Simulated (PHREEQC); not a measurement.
Part of a PHREEQC output (ion-association model, phreeqc.dat) (species under 1e-09 mol/kgw left out):

```
Initial solution 1.

-----------------------------Solution composition------------------------------

	Elements           Molality       Moles

	Ca                3.800e-03   3.800e-03
	Cl                3.900e-04   3.900e-04
	Na                1.179e-02   1.179e-02
	P                 5.700e-03   5.700e-03
	S(6)              3.800e-03   3.800e-03

----------------------------Description of solution----------------------------

                                       pH  =   8.079      Charge balance
                                       pe  =   4.000
    Specific Conductance (µS/cm,  20°C)  = 1341
                        Density (g/cm³)  =   0.99950
                               Volume (L)  =   1.00185
                        Activity of water  =   1.000
                 Ionic strength (mol/kgw)  =   2.462e-02
                       Mass of water (kg)  =   1.000e+00
                 Total alkalinity (eq/kg)  =   5.700e-03
                       Temperature (°C)  =  20.00
                  Electrical balance (eq)  =   2.072e-15
 Percent error, 100*(Cat-|An|)/(Cat+|An|)  =   0.00
                               Iterations  =   9
                                  Total H  = 1.110181e+02
                                  Total O  = 5.554422e+01

----------------------------Distribution of species----------------------------

                                               Log       Log       Log    mole V
   Species          Molality    Activity  Molality  Activity     Gamma  cm³/mol

   OH-             9.590e-07   8.214e-07    -6.018    -6.085    -0.067     -4.19
   H+              9.439e-09   8.331e-09    -8.025    -8.079    -0.054      0.00
   H2O             5.551e+01   9.996e-01     1.744    -0.000     0.000     18.05
Ca            3.800e-03
   Ca+2            1.942e-03   1.096e-03    -2.712    -2.960    -0.248    -17.86
   CaHPO4          1.155e-03   1.162e-03    -2.937    -2.935     0.002     (0)
   CaSO4           3.482e-04   3.502e-04    -3.458    -3.456     0.002      7.30
   CaPO4-          3.459e-04   2.998e-04    -3.461    -3.523    -0.062     (0)
   CaH2PO4+        8.611e-06   7.463e-06    -5.065    -5.127    -0.062     (0)
   CaOH+           2.534e-08   2.182e-08    -7.596    -7.661    -0.065     (0)
Cl            3.900e-04
   Cl-             3.900e-04   3.347e-04    -3.409    -3.475    -0.066     18.02
Na            1.179e-02
   Na+             1.164e-02   1.005e-02    -1.934    -1.998    -0.064     -1.58
   NaSO4-          1.051e-04   9.107e-05    -3.979    -4.041    -0.062     14.95
   NaHPO4-         4.808e-05   4.167e-05    -4.318    -4.380    -0.062     35.27
P             5.700e-03
   HPO4-2          3.803e-03   2.126e-03    -2.420    -2.672    -0.253      7.31
   CaHPO4          1.155e-03   1.162e-03    -2.937    -2.935     0.002     (0)
   CaPO4-          3.459e-04   2.998e-04    -3.461    -3.523    -0.062     (0)
   H2PO4-          3.387e-04   2.935e-04    -3.470    -3.532    -0.062     33.46
   NaHPO4-         4.808e-05   4.167e-05    -4.318    -4.380    -0.062     35.27
   CaH2PO4+        8.611e-06   7.463e-06    -5.065    -5.127    -0.062     (0)
   PO4-3           4.066e-07   1.039e-07    -6.391    -6.983    -0.592    -21.82
S(6)          3.800e-03
   SO4-2           3.347e-03   1.867e-03    -2.475    -2.729    -0.254     14.25
   CaSO4           3.482e-04   3.502e-04    -3.458    -3.456     0.002      7.30
   NaSO4-          1.051e-04   9.107e-05    -3.979    -4.041    -0.062     14.95
   HSO4-           1.578e-09   1.359e-09    -8.802    -8.867    -0.065     40.02

------------------------------Saturation indices-------------------------------

  Phase               SI** log IAP   log K(293 K,   1 atm)

  Gypsum           -1.11     -5.69   -4.58  CaSO4:2H2O
  H2(g)           -24.20    -27.29   -3.09  H2
  H2O(g)           -1.63     -0.00    1.63  H2O
  Halite           -7.04     -5.47    1.57  NaCl
  Hydroxyapatite   12.47      9.50   -2.97  Ca5(PO4)3OH
  O2(g)           -36.59    -39.45   -2.85  O2

**For a gas, SI = log10(fugacity). Fugacity = pressure * phi / 1 atm.
  For ideal gases, phi = 1.
```

Task: What share of the Ca does its main species hold, and what mean charge does dissolved Ca carry?

Result: Ca+2 holds 51 % of the Ca; over all its species the charge per Ca is 0.93.

This is a speciation only: nothing precipitates in the calculation. Saturation is exceeded, for instance for Hydroxyapatite; the values hold only as long as no solid forms. Rows of some solids may be left out of the saturation table. The pe isn't typed and stays at its default of 4, so the indices of metals, sulfur and redox gases mean little.
